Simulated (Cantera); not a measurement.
A freely propagating, adiabatic, planar premixed flame of C2H6 : O2 : N2 = 1 : 2.33 : 8.77 (molar parts), equivalence ratio 1.5, unburnt at 650 K and 1.00 bar; mixture-averaged transport, grid criteria slope 0.08 and curve 0.16, no radiation.

Model: GRI-Mech 3.0 (53 species, 325 reactions), integrated in Cantera. Burning velocities carry a grid error of a few per cent, more on coarse grids.

```csv
quantity,before,after
laminar burning velocity,101 cm/s,66.4 cm/s
thermal thickness,0.389 mm,0.457 mm
peak x(CH4),0.00725,0.00716
peak x(CH2O),0.00259,0.00242
peak x(H2O2),0.000153,0.000173
peak x(O),0.000312,0.000218
```

Which change was made?
A. O2 2.33 to 1.8 parts
B. inlet temperature 650 to 548 K
C. inlet temperature 650 to 300 K
D. C2H6 1 to 1.3 parts

B, inlet temperature 650 to 548 K
